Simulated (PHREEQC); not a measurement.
PHREEQC input (Pitzer model, pitzer.dat):

```
SOLUTION 1
  temp 75
  units mol/kgw
  pH 7 charge
  S(6) 0.39
  Mg 0.39
END
```

Output (species under 1e-08 mol/kgw left out):

```
Initial solution 1.

-----------------------------Solution composition------------------------------

	Elements           Molality       Moles

	Mg                3.900e-01   3.900e-01
	S(6)              3.900e-01   3.900e-01

----------------------------Description of solution----------------------------

                                       pH  =   6.195      Charge balance
                                       pe  =   4.000
    Specific Conductance (µS/cm,  75°C)  = 71554
                        Density (g/cm³)  =   1.02090
                               Volume (L)  =   1.02551
                        Activity of water  =   0.993
                 Ionic strength (mol/kgw)  =   1.560e+00
                       Mass of water (kg)  =   1.000e+00
                 Total alkalinity (eq/kg)  =  -6.413e-15
                       Temperature (°C)  =  75.00
                  Electrical balance (eq)  =  -1.095e-09
 Percent error, 100*(Cat-|An|)/(Cat+|An|)  =  -0.00
                               Iterations  =  11
                         Gamma iterations  =   4
                      Osmotic coefficient  =   0.48925
                         Density of water  =   0.97484
                                  Total H  = 1.110125e+02
                                  Total O  = 5.706623e+01

----------------------------Distribution of species----------------------------

                                                    MacInnes  MacInnes
                                MacInnes       Log       Log       Log    mole V
   Species          Molality    Activity  Molality  Activity     Gamma  cm³/mol

   H+              1.301e-06   6.383e-07    -5.886    -6.195    -0.309      0.00
   OH-             1.036e-06   3.193e-07    -5.985    -6.496    -0.511     -0.87
   H2O             5.551e+01   9.931e-01     1.744    -0.003     0.000     18.48
Mg            3.900e-01
   Mg+2            3.900e-01   3.568e-02    -0.409    -1.448    -1.039    -21.27
   MgOH+           8.242e-06   3.619e-06    -5.084    -5.441    -0.357     (0)
S(6)          3.900e-01
   SO4-2           3.900e-01   1.796e-02    -0.409    -1.746    -1.337     20.49
   HSO4-           7.976e-06   4.864e-06    -5.098    -5.313    -0.215     42.93

------------------------------Saturation indices-------------------------------

  Phase               SI** log IAP   log K(348 K,   1 atm)

  Brucite          -4.07    -14.44  -10.37  Mg(OH)2
  Epsomite         -1.63     -3.21   -1.59  MgSO4:7H2O
  H2O(g)           -0.43     -0.00    0.42  H2O
  Hexahydrite      -1.50     -3.21   -1.71  MgSO4:6H2O
  Kieserite        -1.82     -3.20   -1.38  MgSO4:H2O
  Leonhardite      -2.32     -3.21   -0.89  MgSO4:4H2O
  Pentahydrite     -1.92     -3.21   -1.28  MgSO4:5H2O

**For a gas, SI = log10(fugacity). Fugacity = pressure * phi / 1 atm.
  For ideal gases, phi = 1.
```

This is a speciation only: nothing precipitates in the calculation. Species that the database lacks are ignored. Away from 25 °C the constants follow the database's enthalpies or fits; those with neither stay at their 25 °C values. Rows of some solids may be left out of the saturation table. The pe isn't typed and stays at its default of 4, so the indices of metals, sulfur and redox gases mean little. Solids whose constants lack an enthalpy keep their 25 °C log K in the table.
